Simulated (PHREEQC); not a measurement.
Make-up at 25 °C: 0.0019 mol/kgw H3AsO3 and 2.9e-05 mol/kgw PbCl2. Closed to the air; pH follows from the charge balance.

The numbers come from PHREEQC with the ion-association model, wateq4f.dat.

| quantity | before | after |
|---|---|---|
| pH | 5.86 | 5.77 |
| H2AsO3- (mol/kgw) | 9.90e-7 | 1.37e-6 |
| PbOH+ (mol/kgw) | 3.92e-7 | 3.19e-7 |
| PbCl+ (mol/kgw) | 6.30e-8 | 8.98e-8 |
| H4AsO3+ (mol/kgw) | 1.31e-9 | 1.61e-9 |
| Pb2OH+3 (mol/kgw) | 2.62e-10 | 2.14e-10 |
| SI of Pb(OH)2 (Pb(OH)2) | -0.99 | -0.68 |
| SI of Arsenolite (As2O3) | -4.06 | -4.32 |

Problem. Which change was made?
A) PbCl2 from 2.9e-05 to 0.00029 mol/kgw
B) 0.00033 mol/kgw NH4Cl added
C) temperature from 25 to 40 °C

Solution. C, temperature from 25 to 40 °C

Precipitation was switched off in this run. Away from 25 °C the constants follow the database's enthalpies or fits; those with neither stay at their 25 °C values.
